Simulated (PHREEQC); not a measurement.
PHREEQC input (ion-association model, wateq4f.dat):

```
SOLUTION_MASTER_SPECIES
  Tma  Tma+  0  Tma  74.145  # tetramethylammonium, taken as a free cation
SOLUTION_SPECIES
  Tma+ = Tma+
    -log_k 0
    -gamma 4.0 0
SOLUTION 1
  temp 25
  units mol/kgw
  pH 7 charge
  N(-3) 1.1
  Si 0.00015
  Na 0.0003
  Cl 0.00045
  Tma 0.00045
END
```

Output (species under 1e-10 mol/kgw left out):

```
Initial solution 1.

-----------------------------Solution composition------------------------------

	Elements           Molality       Moles

	Cl                4.500e-04   4.500e-04
	N(-3)             1.100e+00   1.100e+00
	Na                3.000e-04   3.000e-04
	Si                1.500e-04   1.500e-04
	Tma               4.500e-04   4.500e-04

----------------------------Description of solution----------------------------

                                       pH  =  11.652      Charge balance
                                       pe  =   4.000
                        Activity of water  =   0.981
                 Ionic strength (mol/kgw)  =   5.385e-03
                       Mass of water (kg)  =   1.000e+00
                 Total alkalinity (eq/kg)  =   1.100e+00
                       Temperature (°C)  =  25.00
                  Electrical balance (eq)  =   5.045e-13
 Percent error, 100*(Cat-|An|)/(Cat+|An|)  =   0.00
                               Iterations  =  10
                                  Total H  = 1.143223e+02
                                  Total O  = 5.551159e+01

----------------------------Distribution of species----------------------------

                                               Log       Log       Log    mole V
   Species          Molality    Activity  Molality  Activity     Gamma  cm³/mol

   OH-             4.776e-03   4.411e-03    -2.321    -2.355    -0.035     (0)
   H2O             5.551e+01   9.812e-01     1.744    -0.008     0.000     18.07
Cl            4.500e-04
   Cl-             4.500e-04   4.157e-04    -3.347    -3.381    -0.034     (0)
N(-3)         1.100e+00
   NH3             1.095e+00   1.095e+00     0.040     0.040     0.000     (0)
   NH4+            4.629e-03   4.280e-03    -2.334    -2.369    -0.034     (0)
Na            3.000e-04
   Na+             3.000e-04   2.776e-04    -3.523    -3.557    -0.034     (0)
Si            1.500e-04
   H3SiO4-         1.426e-04   1.318e-04    -3.846    -3.880    -0.034     (0)
   H2SiO4-2        5.461e-06   4.025e-06    -5.263    -5.395    -0.132     (0)
   H4SiO4          1.988e-06   1.990e-06    -5.702    -5.701     0.001     (0)
Tma           4.500e-04
   Tma+            4.500e-04   4.160e-04    -3.347    -3.381    -0.034     (0)

------------------------------Saturation indices-------------------------------

  Phase               SI** log IAP   log K(298 K,   1 atm)

  Chalcedony       -2.13     -5.68   -3.55  SiO2
  Cristobalite     -2.10     -5.68   -3.59  SiO2
  H2(g)           -31.30    -34.45   -3.15  H2
  H2O(g)           -1.52     -0.01    1.51  H2O
  Halite           -8.52     -6.94    1.58  NaCl
  NH3(g)           -1.73      0.04    1.77  NH3
  O2(g)           -20.59    -23.49   -2.89  O2
  Quartz           -1.70     -5.68   -3.98  SiO2
  Silicagel        -2.67     -5.68   -3.02  SiO2
  SiO2(a)          -2.97     -5.68   -2.71  SiO2

**For a gas, SI = log10(fugacity). Fugacity = pressure * phi / 1 atm.
  For ideal gases, phi = 1.
```

Precipitation was switched off in this run. (CH3)4N+ isn't in the database: it is added as a free cation with an ion size of 4 Å. Rows of some solids may be left out of the saturation table. The pe isn't typed and stays at its default of 4, so the indices of metals, sulfur and redox gases mean little.
